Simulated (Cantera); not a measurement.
## Hydrogen reduction and annealing atmospheres: FeS2 + H2 + N2

Input: 1 mol FeS2, a varied amount of H2, 6.3 mol N2, at 1.90 mbar.

Method: chemical equilibrium by Gibbs-energy minimisation in Cantera with the NASA 1993 tables (ideal gas, pure condensed phases). Candidate condensed phases: Fe, FeS, FeS2, S; 16 gas species. Metal and sulfide melt together well below either melting point, which pure phases cannot show. Mutual solubility and eutectic melting of coexisting phases are not modelled. FeS: taken at fixed stoichiometry. Equilibrium is a limit: real reactors are often held back by kinetics, nucleation or transport.

Question: Map the stable condensed phases over T = 1025, 1100, 1175, 1250, 1325, 1400, 1475, 1550, 1625, 1700, 1775, 1850 K and n(H2) in mol = 43, 56, 74, 97, 130, 170, 220, 290, 380, 490, 650.

Answer: 
```
T in K \ n(H2) in mol
          43  56  74  97 130 170 220 290 380 490 650
   1850    A   A   A   A   A   A   A   A   A   A   A
   1775    B   B   B   A   A   A   A   A   A   A   A
   1700    B   B   B   B   B   B   B   B   A   A   A
   1625    B   B   B   B   B   B   B   B   B   B   B
   1550    B   B   B   B   B   B   B   B   B   B   B
   1475    C   C   B   B   B   B   B   B   B   B   B
   1400    D   D   C   C   C   B   B   B   B   B   B
   1325    D   D   D   D   C   C   C   B   B   B   B
   1250    D   D   D   D   D   D   C   C   B   B   B
   1175    D   D   D   D   D   D   D   C   C   C   B
   1100    D   D   D   D   D   D   D   D   D   C   C
   1025    D   D   D   D   D   D   D   D   D   D   D
```
A: gas only; B: Fe; C: Fe + FeS; D: FeS.
